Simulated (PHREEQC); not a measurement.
Part of a PHREEQC output (ion-association model, phreeqc.dat) (species under 1e-09 mol/kgw left out):

```
Initial solution 1.

-----------------------------Solution composition------------------------------

	Elements           Molality       Moles

	F                 9.724e-02   9.724e-02
	N(-3)             1.200e-04   1.200e-04
	S(6)              5.000e-04   5.000e-04
	Si                4.900e-04   4.900e-04

----------------------------Description of solution----------------------------

                                       pH  =   2.010      Charge balance
                                       pe  =   4.000
    Specific Conductance (µS/cm,  20°C)  = 3464
                        Density (g/cm³)  =   0.99912
                               Volume (L)  =   1.00289
                        Activity of water  =   0.998
                 Ionic strength (mol/kgw)  =   1.167e-02
                       Mass of water (kg)  =   1.000e+00
                 Total alkalinity (eq/kg)  =  -9.812e-02
                       Temperature (°C)  =  20.00
                  Electrical balance (eq)  =  -8.733e-12
 Percent error, 100*(Cat-|An|)/(Cat+|An|)  =  -0.00
                               Iterations  =  16
                                  Total H  = 1.111091e+02
                                  Total O  = 5.550822e+01

----------------------------Distribution of species----------------------------

                                               Log       Log       Log    mole V
   Species          Molality    Activity  Molality  Activity     Gamma  cm³/mol

   H+              1.075e-02   9.770e-03    -1.969    -2.010    -0.041      0.00
   H2O             5.551e+01   9.982e-01     1.744    -0.001     0.000     18.05
F             9.724e-02
   HF              8.310e-02   8.332e-02    -1.080    -1.079     0.001     12.26
   F-              6.953e-03   6.216e-03    -2.158    -2.206    -0.049     -1.32
   HF2-            2.126e-03   1.906e-03    -2.672    -2.720    -0.048     21.88
   SiF6-2          4.900e-04   3.196e-04    -3.310    -3.495    -0.186     42.50
N(-3)         1.200e-04
   NH4+            1.197e-04   1.066e-04    -3.922    -3.972    -0.050     17.86
   NH4SO4-         3.079e-07   2.760e-07    -6.512    -6.559    -0.048     36.10
S(6)          5.000e-04
   SO4-2           3.084e-04   2.009e-04    -3.511    -3.697    -0.186     14.07
   HSO4-           1.913e-04   1.715e-04    -3.718    -3.766    -0.048     39.98
   NH4SO4-         3.079e-07   2.760e-07    -6.512    -6.559    -0.048     36.10
Si            4.900e-04
   SiF6-2          4.900e-04   3.196e-04    -3.310    -3.495    -0.186     42.50

------------------------------Saturation indices-------------------------------

  Phase               SI** log IAP   log K(293 K,   1 atm)

  Chalcedony       -8.99    -12.60   -3.61  SiO2
  H2(g)           -12.06    -15.15   -3.09  H2
  H2O(g)           -1.63     -0.00    1.63  H2O
  NH3(g)          -13.26    -11.36    1.90  NH3
  O2(g)           -60.87    -63.73   -2.85  O2
  Quartz           -8.55    -12.60   -4.06  SiO2
  SiO2(a)          -9.85    -12.60   -2.75  SiO2

**For a gas, SI = log10(fugacity). Fugacity = pressure * phi / 1 atm.
  For ideal gases, phi = 1.
```

What share of the F does its main species hold, and what mean charge does dissolved F carry?

HF holds 85 % of the F; over all its species the charge per F is -0.10.

Precipitation was switched off in this run. SiF6-2 is the database's only silicon fluoride. Rows of some solids may be left out of the saturation table. The pe isn't typed and stays at its default of 4, so the indices of metals, sulfur and redox gases mean little. The printed conductance leaves out ions that have no diffusion coefficient in the database.
